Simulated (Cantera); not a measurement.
What does this Cantera script print?

```python
import numpy as np
import cantera as ct

gas = ct.Solution("gri30.yaml")
gas.TPX = 1223, 1000000, {'C2H6': 0.0032, 'O2': 0.0066, 'N2': 1}
reactor = ct.IdealGasConstPressureReactor(gas, energy="off", clone=False)
net = ct.ReactorNet([reactor])
net.rtol, net.atol = 1e-08, 1e-18
show = ['C2H6', 'O2', 'CH4', 'OH', 'C2H', 'CH2']
times = np.geomspace(3e-06, 60, 11)

steps = ct.SolutionArray(gas, extra=["t"])
rows = []
print(f"{'t/s':>10s}{'T/K':>9s}{'P/Pa':>11s}" + "".join(f"{s:>11s}" for s in show))
for t in times:
    while net.time < t:
        t_next = net.step()
        steps.append(gas.state, t=t_next)
    rows.append([np.interp(t, steps.t, y) for y in (steps.T, steps.P, *steps(*show).X.T)])
    print(f"{t:10.3e}{rows[-1][0]:9.1f}{rows[-1][1]:11.4g}" + "".join(f"{x:11.3e}" for x in rows[-1][2:]))
rate = np.gradient(steps.T, steps.t)
print("integrator steps:", len(steps.t))
if steps.T.max() > steps.T[0] + 200:
    print(f"time of steepest temperature rise: {steps.t[rate.argmax()]:.4e} s")
gas.TPX = 1223, 1000000, {'C2H6': 0.0032, 'O2': 0.0066, 'N2': 1}
gas.equilibrate("TP")
print(f"equilibrium (TP): T = {gas.T:.1f} K  " + "  ".join(f"{s} {gas[s].X[0]:.3e}" for s in show))
```

Result:

```
       t/s      T/K       P/Pa       C2H6         O2        CH4         OH        C2H        CH2
 3.000e-06   1223.0      1e+06  3.169e-03  6.536e-03  5.360e-10  1.701e-11  3.675e-28  1.042e-15
 1.611e-05   1223.0      1e+06  3.169e-03  6.536e-03  1.503e-08  2.271e-10  3.997e-24  5.456e-14
 8.656e-05   1223.0      1e+06  3.166e-03  6.535e-03  3.641e-07  3.251e-09  7.602e-20  2.397e-12
 4.650e-04   1223.0      1e+06  3.054e-03  6.498e-03  2.908e-06  1.000e-07  7.311e-15  3.560e-11
 2.498e-03   1223.0      1e+06  8.733e-05  3.075e-03  3.258e-04  1.007e-06  1.754e-10  1.807e-08
 1.342e-02   1223.0      1e+06  9.682e-06  7.063e-04  3.853e-04  7.002e-08  1.555e-11  1.580e-09
 7.207e-02   1223.0      1e+06  2.844e-06  1.647e-04  3.400e-04  6.704e-09  1.753e-12  1.254e-10
 3.871e-01   1223.0      1e+06  6.721e-07  3.219e-05  3.352e-04  9.689e-10  3.308e-13  1.029e-11
 2.079e+00   1223.0      1e+06  1.245e-07  4.638e-06  3.369e-04  2.047e-10  7.887e-14  7.599e-13
 1.117e+01   1223.0      1e+06  5.004e-08  1.380e-07  3.380e-04  9.702e-11  3.852e-14  5.349e-14
 6.000e+01   1223.0      1e+06  5.329e-08  1.264e-14  3.423e-04  8.761e-11  3.466e-14  3.464e-14
integrator steps: 2267
equilibrium (TP): T = 1223.0 K  C2H6 1.697e-18  O2 3.078e-17  CH4 3.122e-09  OH 5.273e-11  C2H 2.039e-25  CH2 5.697e-20
```

Model: GRI-Mech 3.0 (53 species, 325 reactions), integrated in Cantera.
